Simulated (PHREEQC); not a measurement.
Dissolve 0.018 mol HF, 0.00033 mol NH4HF2 and 0.0019 mol H4SiO4 per kg of water at 25 °C. Closed to the air; pH follows from the charge balance.

The numbers come from PHREEQC with the ion-association model, phreeqc.dat.

Task: Give the saturation index SI = log(IAP/K) of SiO2(a) (SiO2), Quartz (SiO2), Chalcedony (SiO2), before anything precipitates. Which could form?

Result: SiO2(a) -2.78; Quartz -1.51; Chalcedony -1.94. All of them are undersaturated. (pH 2.38.)

SiF6-2 is the database's only silicon fluoride.

A positive SI says that a solid can form, not how fast.
